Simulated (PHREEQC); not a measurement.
PHREEQC input (Pitzer model, pitzer.dat):

```
SOLUTION 1
  temp 25
  units mol/kgw
  pH 7 charge
  Cl 4.76
  Na 2.9
  Ba 0.93
  Si 6.1e-05
END
```

Output (species under 1e-10 mol/kgw left out):

```
Initial solution 1.

-----------------------------Solution composition------------------------------

	Elements           Molality       Moles

	Ba                9.300e-01   9.300e-01
	Cl                4.760e+00   4.760e+00
	Na                2.900e+00   2.900e+00
	Si                6.100e-05   6.100e-05

----------------------------Description of solution----------------------------

                                       pH  =   6.316      Charge balance
                                       pe  =   4.000
    Specific Conductance (µS/cm,  25°C)  = 184773
                        Density (g/cm³)  =   1.24384
                               Volume (L)  =   1.09592
                        Activity of water  =   0.853
                 Ionic strength (mol/kgw)  =   5.690e+00
                       Mass of water (kg)  =   1.000e+00
                 Total alkalinity (eq/kg)  =   1.237e-16
                       Temperature (°C)  =  25.00
                  Electrical balance (eq)  =   4.731e-09
 Percent error, 100*(Cat-|An|)/(Cat+|An|)  =   0.00
                               Iterations  =  15
                         Gamma iterations  =   6
                      Osmotic coefficient  =   1.02938
                         Density of water  =   0.99704
                                  Total H  = 1.110127e+02
                                  Total O  = 5.550646e+01

----------------------------Distribution of species----------------------------

                                                    MacInnes  MacInnes
                                MacInnes       Log       Log       Log    mole V
   Species          Molality    Activity  Molality  Activity     Gamma  cm³/mol

   H+              1.992e-07   4.835e-07    -6.701    -6.316     0.385      0.00
   OH-             5.362e-08   1.785e-08    -7.271    -7.748    -0.478      4.31
   H2O             5.551e+01   8.527e-01     1.744    -0.069     0.000     18.07
Ba            9.300e-01
   Ba+2            9.300e-01   2.615e-01    -0.032    -0.582    -0.551     -6.35
Cl            4.760e+00
   Cl-             4.760e+00   2.884e+00     0.678     0.460    -0.218     20.05
Na            2.900e+00
   Na+             2.900e+00   2.604e+00     0.462     0.416    -0.047      1.18
Si            6.100e-05
   H4SiO4          6.085e-05   8.450e-05    -4.216    -4.073     0.143     52.08
   H3SiO4-         1.456e-07   2.577e-08    -6.837    -7.589    -0.752     30.19

------------------------------Saturation indices-------------------------------

  Phase               SI** log IAP   log K(298 K,   1 atm)

  Chalcedony       -0.38     -3.93   -3.55  SiO2
  H2O(g)           -1.57     -0.07    1.50  H2O
  Halite           -0.71      0.88    1.58  NaCl
  Quartz            0.05     -3.93   -3.98  SiO2
  SiO2(a)          -1.27     -3.93   -2.66  SiO2

**For a gas, SI = log10(fugacity). Fugacity = pressure * phi / 1 atm.
  For ideal gases, phi = 1.
```

This is a speciation only: nothing precipitates in the calculation. Complexes and solids missing from the database can't appear. In brines, pH and single-ion activities rest on the MacInnes convention. Rows of some solids may be left out of the saturation table. The pe isn't typed and stays at its default of 4, so the indices of metals, sulfur and redox gases mean little.
